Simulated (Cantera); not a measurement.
Cantera with NASA thermochemical tables; ideal gases at 1 bar, condensed phases pure. Values are per mole of reaction as written; species without (g) are pure solids or liquids, kept so even where they would boil at 1 bar. NbO: taken at fixed stoichiometry.

NbO₂ + 2 H(g) ⇌ H₂O(g) + NbO

| T (K) | ΔH° (kJ) | ΔS° (J/K) | ΔG° (kJ) | log10 K |
|---|---|---|---|---|
| 1698 | -346.1 | -102.7 | -171.7 | 5.28 |
| 1773 | … | … | … | … |
| 1848 | -348.5 | -104.1 | -156.2 | 4.41 |
| 1923 | … | … | … | … |
| 1998 | -350.5 | -105.1 | -140.5 | 3.67 |
| 2073 | -351.4 | -105.6 | -132.6 | 3.34 |
| 2148 | -352.2 | -105.9 | -124.6 | 3.03 |

### Question
What belongs in the gaps?

### Answer

- 1773, ΔH° (kJ): -347.3
- 1773, ΔS° (J/K): -103.4
- 1773, ΔG° (kJ): -163.9
- 1773, log10 K: 4.83
- 1923, ΔH° (kJ): -349.6
- 1923, ΔS° (J/K): -104.6
- 1923, ΔG° (kJ): -148.3
- 1923, log10 K: 4.03
